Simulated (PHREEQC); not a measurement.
Part of a PHREEQC output (ion-association model, phreeqc.dat) (species under 1e-09 mol/kgw left out):

```
Initial solution 1.

-----------------------------Solution composition------------------------------

	Elements           Molality       Moles

	Cl                4.100e-03   4.100e-03
	Fe(2)             7.800e-02   7.800e-02
	S(6)              7.800e-02   7.800e-02

----------------------------Description of solution----------------------------

                                       pH  =   3.021      Charge balance
                                       pe  =   4.000
    Specific Conductance (µS/cm,  50°C)  = 11586
                        Density (g/cm³)  =   0.99985
                               Volume (L)  =   1.01215
                        Activity of water  =   0.998
                 Ionic strength (mol/kgw)  =   1.553e-01
                       Mass of water (kg)  =   1.000e+00
                 Total alkalinity (eq/kg)  =  -4.100e-03
                       Temperature (°C)  =  50.00
                  Electrical balance (eq)  =  -8.706e-13
 Percent error, 100*(Cat-|An|)/(Cat+|An|)  =  -0.00
                               Iterations  =  11
                                  Total H  = 1.110165e+02
                                  Total O  = 5.581822e+01

----------------------------Distribution of species----------------------------

                                               Log       Log       Log    mole V
   Species          Molality    Activity  Molality  Activity     Gamma  cm³/mol

   H+              1.191e-03   9.536e-04    -2.924    -3.021    -0.097      0.00
   H2O             5.551e+01   9.979e-01     1.744    -0.001     0.000     18.23
Cl            4.100e-03
   Cl-             4.029e-03   2.918e-03    -2.395    -2.535    -0.140     18.65
   FeCl+           7.096e-05   5.306e-05    -4.149    -4.275    -0.126     (0)
Fe(2)         7.800e-02
   Fe+2            3.903e-02   1.317e-02    -1.409    -1.880    -0.472    -20.10
   FeSO4           3.850e-02   3.990e-02    -1.415    -1.399     0.016     -0.31
   FeHSO4+         3.977e-04   2.974e-04    -3.400    -3.527    -0.126     (0)
   FeCl+           7.096e-05   5.306e-05    -4.149    -4.275    -0.126     (0)
   FeOH+           3.275e-08   2.443e-08    -7.485    -7.612    -0.127     (0)
S(6)          7.800e-02
   FeSO4           3.850e-02   3.990e-02    -1.415    -1.399     0.016     -0.31
   SO4-2           3.659e-02   1.117e-02    -1.437    -1.952    -0.515     17.79
   HSO4-           2.511e-03   1.878e-03    -2.600    -2.726    -0.126     41.67
   FeHSO4+         3.977e-04   2.974e-04    -3.400    -3.527    -0.126     (0)

------------------------------Saturation indices-------------------------------

  Phase               SI** log IAP   log K(323 K,   1 atm)

  H2(g)           -14.15    -17.29   -3.14  H2
  H2O(g)           -0.92     -0.00    0.92  H2O
  Melanterite      -1.89     -3.84   -1.95  FeSO4:7H2O
  O2(g)           -47.33    -50.36   -3.03  O2

**For a gas, SI = log10(fugacity). Fugacity = pressure * phi / 1 atm.
  For ideal gases, phi = 1.
```

Q: What share of the Fe does its main species hold, and what mean charge does dissolved Fe carry?

A: Fe+2 holds 50 % of the Fe; over all its species the charge per Fe is 1.01.

Precipitation was switched off in this run. Species that the database lacks are ignored. Away from 25 °C the constants follow the database's enthalpies or fits; those with neither stay at their 25 °C values. Rows of some solids may be left out of the saturation table. The pe isn't typed and stays at its default of 4, so the indices of metals, sulfur and redox gases mean little. Solids whose constants lack an enthalpy keep their 25 °C log K in the table.
